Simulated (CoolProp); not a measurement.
The fluid at 243.32 K and 7.8 MPa flows at 0.98 m/s in a round tube of 50 mm bore and 1.5 µm roughness, fully developed (64/Re and Nu = 3.66 if laminar; Colebrook and Gnielinski if turbulent). The same conditions are run with several fluids, on thermodynamics alone (safety and materials aside).

Values from CoolProp's reference Helmholtz-energy equation of state of each fluid (R1234yf: Lemmon 2022; CHF3 (R23): Penoncello 2003; propylene: Lemmon 2013; R407C: Lemmon 2003; R152A: Outcalt 1996). Blends and air are pseudo-pure fits.

Q: Rank R1234yf, CHF3 (R23), propylene, R407C, R152A by Reynolds number, highest first.

A: CHF3 (R23) (383000), R407C (202000), R1234yf (192000), propylene (168000), R152A (147000)

| fluid | Darcy friction factor | pressure drop (Pa/m) | heat-transfer coefficient (W/(m² K)) | mass flow (kg/h) |
|---|---|---|---|---|
| R1234yf | 0.0160 | 198 | 1500 | 8910 |
| CHF3 (R23) | 0.0142 | 171 | 2190 | 8720 |
| propylene | 0.0164 | 94.1 | 1710 | 4140 |
| R407C | 0.0158 | 207 | 1890 | 9410 |
| R152A | 0.0168 | 167 | 1750 | 7180 |

Transport values come from each fluid's own correlations; those of R1234yf, propylene, R152A are estimates that may be off by 10 % or more.
